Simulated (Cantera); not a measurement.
A freely propagating, adiabatic, planar premixed flame of 7.87 % C₂H₄, 23.6 % O₂, 68.5 % N₂, equivalence ratio 1.0, unburnt at 473 K and 2.40 bar; mixture-averaged transport, grid criteria slope 0.08 and curve 0.16, no radiation.

Cantera simulation using GRI-Mech 3.0 (53 species, 325 reactions); the numbers are that mechanism's predictions, not measurements. GRI-Mech 3.0 was tuned for natural gas; its chemistry of ethylene as a main component is partial and can be far from experiment. Burning velocities carry a grid error of a few per cent, more on coarse grids.

Q: Predict: laminar burning velocity; thermal thickness; peak x(H); peak x(H₂O₂).

A: 
- laminar burning velocity: 211 cm/s
- thermal thickness: 0.0847 mm
- peak x(H): 0.0131
- peak x(H₂O₂): 0.000178
